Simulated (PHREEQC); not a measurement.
Part of a PHREEQC output (ion-association model, phreeqc.dat) (species under 1e-09 mol/kgw left out):

```
Initial solution 1.

-----------------------------Solution composition------------------------------

	Elements           Molality       Moles

	C(4)              1.100e-02   1.100e-02
	K                 2.238e-02   2.238e-02
	P                 3.800e-04   3.800e-04

----------------------------Description of solution----------------------------

                                       pH  =  11.145      Charge balance
                                       pe  =   4.000
    Specific Conductance (µS/cm,  15°C)  = 2190
                        Density (g/cm³)  =   1.00052
                               Volume (L)  =   1.00107
                        Activity of water  =   0.999
                 Ionic strength (mol/kgw)  =   3.265e-02
                       Mass of water (kg)  =   1.000e+00
                 Total alkalinity (eq/kg)  =   2.200e-02
                       Total CO2 (mol/kg)  =   1.100e-02
                       Temperature (°C)  =  15.00
                  Electrical balance (eq)  =  -1.266e-13
 Percent error, 100*(Cat-|An|)/(Cat+|An|)  =  -0.00
                               Iterations  =   9
                                  Total H  = 1.110147e+02
                                  Total O  = 5.554149e+01

----------------------------Distribution of species----------------------------

                                               Log       Log       Log    mole V
   Species          Molality    Activity  Molality  Activity     Gamma  cm³/mol

   OH-             7.529e-04   6.333e-04    -3.123    -3.198    -0.075     -4.46
   H2O             5.551e+01   9.994e-01     1.744    -0.000     0.000     18.03
C(4)          1.100e-02
   CO3-2           9.826e-03   5.218e-03    -2.008    -2.283    -0.275     -5.87
   HCO3-           1.174e-03   1.002e-03    -2.931    -2.999    -0.069     23.98
   CO2             1.868e-08   1.882e-08    -7.729    -7.725     0.003     33.93
K             2.238e-02
   K+              2.237e-02   1.884e-02    -1.650    -1.725    -0.075      8.75
   KHPO4-          7.493e-06   6.396e-06    -5.125    -5.194    -0.069     39.07
P             3.800e-04
   HPO4-2          3.317e-04   1.741e-04    -3.479    -3.759    -0.280      7.47
   PO4-3           4.075e-05   8.916e-06    -4.390    -5.050    -0.660    -21.29
   KHPO4-          7.493e-06   6.396e-06    -5.125    -5.194    -0.069     39.07
   H2PO4-          2.492e-08   2.128e-08    -7.603    -7.672    -0.069     33.58

------------------------------Saturation indices-------------------------------

  Phase               SI** log IAP   log K(288 K,   1 atm)

  CO2(g)           -6.38     -7.73   -1.34  CO2
  H2(g)           -30.32    -33.40   -3.07  H2
  H2O(g)           -1.77     -0.00    1.77  H2O
  O2(g)           -26.12    -28.93   -2.81  O2

**For a gas, SI = log10(fugacity). Fugacity = pressure * phi / 1 atm.
  For ideal gases, phi = 1.
```

What share of the P does its main species hold, and what mean charge does dissolved P carry?

HPO4-2 holds 87 % of the P; over all its species the charge per P is -2.09.

This is a speciation only: nothing precipitates in the calculation. Rows of some solids may be left out of the saturation table. The pe isn't typed and stays at its default of 4, so the indices of metals, sulfur and redox gases mean little. Solids whose constants lack an enthalpy keep their 25 °C log K in the table.
